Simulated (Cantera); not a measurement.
Predominance diagram of Li at 825 K against the partial pressures of O₂ and H₂O (log10, bar). Source: NASA polynomial tables (part measured, part estimated), evaluated in Cantera. Candidates: Li(l), LiH(s), LiOH(l), Li₂O(s). Only these pure phases compete in this equilibrium. Not in the tables: the peroxide.

```
log p(H₂O) \ log p(O₂)
        columns: -27, -25.6, -24.2, -22.8, -21.4, -20, -18.6, -17.2, -15.8, -14.4, -13, -11.6, -10.2, -8.8, -7.4, -6, -4.6, -3.2, -1.8, -0.4, 1
      1  A A B B B B B B B B B B B B B B B B B B B
   -0.9  B B B B B B B B B B B B B B B B B B B B B
   -2.8  C C C C C C C C C C C C C C C C C C C C C
   -4.7  C C C C C C C C C C C C C C C C C C C C C
   -6.6  C C C C C C C C C C C C C C C C C C C C C
   -8.5  C C C C C C C C C C C C C C C C C C C C C
  -10.4  C C C C C C C C C C C C C C C C C C C C C
  -12.3  C C C C C C C C C C C C C C C C C C C C C
  -14.2  C C C C C C C C C C C C C C C C C C C C C
  -16.1  C C C C C C C C C C C C C C C C C C C C C
    -18  C C C C C C C C C C C C C C C C C C C C C
```

A: out of reach (another gas would pass 10 bar, or a non-metal would condense); B: LiOH(l); C: Li₂O(s).
